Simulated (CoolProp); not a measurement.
The fluid at 239.33 K and 0.588 MPa flows at 5.8 m/s in a round tube of 2 mm bore and 0.25 µm roughness, fully developed (64/Re and Nu = 3.66 if laminar; Colebrook and Gnielinski if turbulent). The same conditions are run with several fluids, on thermodynamics alone (safety and materials aside).

The numbers come from the reference Helmholtz-energy equation of state of each fluid (R142b: Lemmon 2006; R1234ze(E): Thol 2016; n-pentane: Thol 2019; R410A: Lemmon 2003; C3F8 (R218): Lemmon 2006) in CoolProp. Blends and air are pseudo-pure fits.

| fluid | Reynolds number | Darcy friction factor | pressure drop (Pa/m) | heat-transfer coefficient (W/(m² K)) | mass flow (kg/h) |
|---|---|---|---|---|---|
| R142b | 31200 | 0.0236 | 248000 | 10200 | 81.9 |
| R1234ze(E) | 37900 | 0.0226 | 254000 | 11200 | 87.5 |
| n-pentane | 24000 | 0.0251 | 143000 | 10300 | 44.4 |
| R410A | 60200 | 0.0205 | 224000 | 16100 | 84.9 |
| C3F8 (R218) | 44300 | 0.0219 | 295000 | 9040 | 105 |

Transport values come from each fluid's own correlations; those of R142b, R1234ze(E), n-pentane, C3F8 (R218) are estimates that may be off by 10 % or more.
